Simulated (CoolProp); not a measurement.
The fluid at 466.47 K and 0.119 MPa expands adiabatically to 0.0163 MPa with isentropic efficiency 0.9. The same conditions are run with several fluids, on thermodynamics alone (safety and materials aside).

Model: reference Helmholtz-energy equation of state of each fluid (n-heptane: Span 2003; propane: Lemmon 2009; R115: Lemmon 2016; n-pentane: Thol 2019; diethyl ether: Thol 2014), in CoolProp.

Rank n-heptane, propane, R115, n-pentane, diethyl ether by work (kJ/kg), highest first.

propane (145), n-pentane (91.0), diethyl ether (88.3), n-heptane (65.9), R115 (42.2)

| fluid | final temperature (K) | final density (kg/m³) |
|---|---|---|
| n-heptane | 436.7 | 0.452 |
| propane | 402.2 | 0.215 |
| R115 | 417.9 | 0.725 |
| n-pentane | 426.3 | 0.333 |
| diethyl ether | 423.4 | 0.344 |
